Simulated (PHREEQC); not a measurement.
Part of a PHREEQC output (ion-association model, wateq4f.dat) (species under 1e-09 mol/kgw left out):

```
Initial solution 1.

-----------------------------Solution composition------------------------------

	Elements           Molality       Moles

	C(4)              2.400e-02   2.400e-02
	Na                2.436e-02   2.436e-02
	P                 1.800e-04   1.800e-04

----------------------------Description of solution----------------------------

                                       pH  =   7.966      Charge balance
                                       pe  =   4.000
                        Activity of water  =   0.999
                 Ionic strength (mol/kgw)  =   2.433e-02
                       Mass of water (kg)  =   1.000e+00
                 Total alkalinity (eq/kg)  =   2.418e-02
                       Total CO2 (mol/kg)  =   2.400e-02
                       Temperature (°C)  =  52.00
                  Electrical balance (eq)  =  -2.254e-14
 Percent error, 100*(Cat-|An|)/(Cat+|An|)  =  -0.00
                               Iterations  =   6
                                  Total H  = 1.110358e+02
                                  Total O  = 5.557853e+01

----------------------------Distribution of species----------------------------

                                               Log       Log       Log    mole V
   Species          Molality    Activity  Molality  Activity     Gamma  cm³/mol

   OH-             6.483e-06   5.507e-06    -5.188    -5.259    -0.071     (0)
   H+              1.234e-08   1.082e-08    -7.909    -7.966    -0.057      0.00
   H2O             5.551e+01   9.992e-01     1.744    -0.000     0.000     18.25
C(4)          2.400e-02
   HCO3-           2.294e-02   1.974e-02    -1.639    -1.705    -0.065     (0)
   CO2             4.101e-04   4.124e-04    -3.387    -3.385     0.002     (0)
   CO3-2           2.268e-04   1.242e-04    -3.644    -3.906    -0.262     (0)
   NaHCO3          2.262e-04   2.275e-04    -3.646    -3.643     0.002     (0)
   NaCO3-          1.921e-04   1.652e-04    -3.717    -3.782    -0.065     (0)
Na            2.436e-02
   Na+             2.394e-02   2.049e-02    -1.621    -1.688    -0.067     (0)
   NaHCO3          2.262e-04   2.275e-04    -3.646    -3.643     0.002     (0)
   NaCO3-          1.921e-04   1.652e-04    -3.717    -3.782    -0.065     (0)
   NaHPO4-         4.044e-06   3.479e-06    -5.393    -5.459    -0.065     (0)
P             1.800e-04
   HPO4-2          1.606e-04   8.707e-05    -3.794    -4.060    -0.266     (0)
   H2PO4-          1.535e-05   1.320e-05    -4.814    -4.879    -0.065     (0)
   NaHPO4-         4.044e-06   3.479e-06    -5.393    -5.459    -0.065     (0)
   PO4-3           2.359e-08   5.951e-09    -7.627    -8.225    -0.598     (0)

------------------------------Saturation indices-------------------------------

  Phase               SI** log IAP   log K(325 K,   1 atm)

  CO2(g)           -1.66     -3.38   -1.73  CO2
  H2(g)           -23.93    -27.19   -3.26  H2
  H2O(g)           -0.87     -0.00    0.87  H2O
  Nahcolite        -3.07     -3.39   -0.32  NaHCO3
  Natron           -6.93     -7.29   -0.35  Na2CO3:10H2O
  O2(g)           -26.98    -30.01   -3.04  O2
  Thermonatrite    -7.24     -7.28   -0.05  Na2CO3:H2O
  Trona            -8.79    -10.68   -1.89  NaHCO3:Na2CO3:2H2O

**For a gas, SI = log10(fugacity). Fugacity = pressure * phi / 1 atm.
  For ideal gases, phi = 1.
```

Problem. What share of the C does its main species hold, and what mean charge does dissolved C carry?

Solution. HCO3- holds 96 % of the C; over all its species the charge per C is -0.98.

No solid was allowed to form. H3PO4, which wateq4f.dat lacks, is added to it with the constant of phreeqc.dat. At this temperature some constants are extrapolated from 25 °C, and those without enthalpy data are left unchanged. Rows of some solids may be left out of the saturation table. The pe isn't typed and stays at its default of 4, so the indices of metals, sulfur and redox gases mean little. Solids whose constants lack an enthalpy keep their 25 °C log K in the table.
